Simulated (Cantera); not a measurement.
Source: NASA polynomial tables (part measured, part estimated), evaluated in Cantera. Values are per mole of reaction as written; species without (g) are pure solids or liquids, kept so even where they would boil at 1 bar.

Between 300 and 1325 K, where is each reaction favourable under standard conditions?
- 3 Cu + O3(g) = 3 CuO
- 4 CuO + N2(g) = 2 NO2(g) + 4 Cu
- N2O(g) + Cu = CuO + N2(g)


- 3 Cu + O3(g) = 3 CuO: ΔG° is -547 kJ at 300 K and -351 kJ at 1325 K; it stays negative (K > 1). ΔH° is -587 kJ and ΔS° -178 J/K at 1325 K.
- 4 CuO + N2(g) = 2 NO2(g) + 4 Cu: ΔG° is 617 kJ at 300 K and 392 kJ at 1325 K; it stays positive (K < 1). ΔH° is 659 kJ and ΔS° 202 J/K at 1325 K.
- N2O(g) + Cu = CuO + N2(g): ΔG° is -232 kJ at 300 K and -219 kJ at 1325 K; it stays negative (K > 1). ΔH° is -232 kJ and ΔS° -10 J/K at 1325 K.
